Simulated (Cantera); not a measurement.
Input: 1 mol Ti(OiPr)₄, 4.6 mol CH₄, 39 mol N₂, equilibrated at 20.3 Torr.

Equilibrium computed with Cantera from the NASA thermochemical tables; the gas is ideal and each condensed phase is pure. Candidate condensed phases: C, C₆H₆, C₇H₈, C₈H₁₈, H₂O, Ti, TiC, TiN, TiO, TiO₂, Ti₂O₃, Ti₃O₅, Ti₄O₇; 139 gas species. The feed counts by its element totals alone. TiN: taken at fixed stoichiometry. The numbers say what is thermodynamically allowed, not how fast it happens.

### Question
At 1202 °C, list the 5 most abundant gas species with their mole fractions, and the condensed phases.

### Answer
N₂ 0.586, H₂ 0.353, CO 0.0609, HCN 0.000402, H 4.69e-5. Condensed: C(graphite) + TiN(s).
